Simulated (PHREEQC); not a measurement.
PHREEQC input (ion-association model, wateq4f.dat):

```
SOLUTION_MASTER_SPECIES
  An  An-  0  An  62.0  # stands for a non-complexing anion
SOLUTION_SPECIES
  An- = An-
    -log_k 0
    -gamma 3.0 0
PHASES
  Fix_H+
    H+ = H+
    -log_k 0
SOLUTION 1
  temp 25
  units mmol/kgw
  pH 7 charge
  Cl 0.072
  Cd 0.036
  Na 10
  An 10
END
SELECTED_OUTPUT 1
  -reset false
  -pH true
  -pe true
  -ionic_strength true
  -water true
  -totals Cd Cl Na
  -molalities Hfo_wOH Hfo_wOH2+ Hfo_wO- Hfo_sOH Hfo_sOH2+ Hfo_sO- Hfo_sOCd+ Hfo_wOCd+
  -saturation_indices Cd(OH)2 CdOHCl Halite
USER_PUNCH 1
  -headings sigma psi
  10 PUNCH EDL("sigma", "Hfo"), EDL("psi", "Hfo")
PRINT
  -reset false
USE solution 1
SURFACE 1
  Hfo_wOH 0.000404494 600 0.18
  Hfo_sOH 1.01124e-05
EQUILIBRIUM_PHASES 1
  Fix_H+ -4 HAn 10
    -force_equality true
  O2(g) -0.68 10
END
# ... the last block is repeated for the other 16 points of pH, with NaOH or the acid as the point needs
```

Selected output (columns that matter, 9 of 17 rows; pH added in front):

```
pH	mu	Cd	Na	m_Hfo_wOH	m_Hfo_wOH2+	m_Hfo_wO-	m_Hfo_sOH	m_Hfo_sOH2+	m_Hfo_sO-	si_Cd(OH)2	si_CdOHCl	si_Halite	sigma	psi
4	0.010339	3.5998e-05	0.01	0.00016259	0.00023937	2.53e-06	4.064e-06	5.9831e-06	6.3238e-08	-10.278	-8.3377	-7.8169	0.2169	0.18469
5	0.010182	3.5879e-05	0.01	0.00025785	0.00013539	1.1251e-05	6.3704e-06	3.3448e-06	2.7795e-07	-8.2782	-7.3376	-7.8163	0.11376	0.15202
6	0.010125	3.2044e-05	0.01	0.00029993	7.8062e-05	2.6399e-05	4.6432e-06	1.2085e-06	4.0869e-07	-6.3269	-6.3861	-7.816	0.050407	0.11089
7	0.010083	2.1748e-05	0.010008	0.00030686	4.9899e-05	4.3231e-05	2.7715e-07	4.5067e-08	3.9045e-08	-4.4951	-5.554	-7.8152	0.018696	0.063821
8	0.010073	1.8788e-06	0.010065	0.00028813	3.1066e-05	6.1221e-05	5.0122e-08	5.4041e-09	1.065e-08	-3.561	-5.6193	-7.8121	0.0035393	0.015221
9	0.010089	2.6479e-08	0.010094	0.00028131	2.5132e-05	7.2133e-05	4.547e-08	4.0623e-09	1.1659e-08	-3.4369	-6.4951	-7.8109	-0.0098593	-0.039105
10	0.010202	6.6562e-10	0.010221	0.00026874	1.8027e-05	9.1779e-05	4.3396e-08	2.9109e-09	1.482e-08	-3.2921	-7.3506	-7.8059	-0.033742	-0.090898
11	0.011238	2.6891e-10	0.011286	0.00022947	8.5871e-06	0.00014048	3.7055e-08	1.3866e-09	2.2685e-08	-2.9701	-8.0306	-7.7668	-0.085698	-0.13506
12	0.021784	1.735e-09	0.021896	0.00011738	1.2143e-06	0.00025995	1.8955e-08	1.9608e-10	4.1978e-08	-2.1209	-8.1972	-7.5098	-0.19904	-0.16118
```

Species that the database lacks are ignored.
